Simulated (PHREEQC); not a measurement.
0.18 g of hydrous ferric oxide (600 m²/g; 0.2 weak and 0.005 strong sites per Fe, Dzombak-Morel constants, diffuse double layer) in 1 kg of water with 0.01 mol/kgw of an inert sodium salt and 3.6e-05 mol CdCl2, at 25 °C; the pH is set by adding NaOH or the inert anion's acid. Oxygen alone is held at its pressure in air (log pO2 = -0.68). The system is closed to CO2. No solid was allowed to form.

Base run: PHREEQC, ion-association model, wateq4f.dat. Each further column changes one thing. The table gives surface charge σ (C/m²).

```tsv
pH	base	background salt from 0.01 to 0.001 mol/kgw	oxide from 0.18 to 0.9 g/kgw	0.00032 mol/kgw ZnSO4 added
4	0.217	0.122	0.219	0.044
5.5	0.077	0.033	0.078	0.032
6.5	0.032	0.012	0.031	0.023
8	0.004	0.001	0.002	0.026
9.5	-0.020	-0.007	-0.023	0.008
10.5	-0.055	-0.024	-0.063	-0.007
12	-0.199	-0.175	-0.224	-0.097
```

 In at least one series the solution becomes supersaturated in solids that the run did not let form, among them Zn(OH)2-a, Zn4(OH)6SO4.
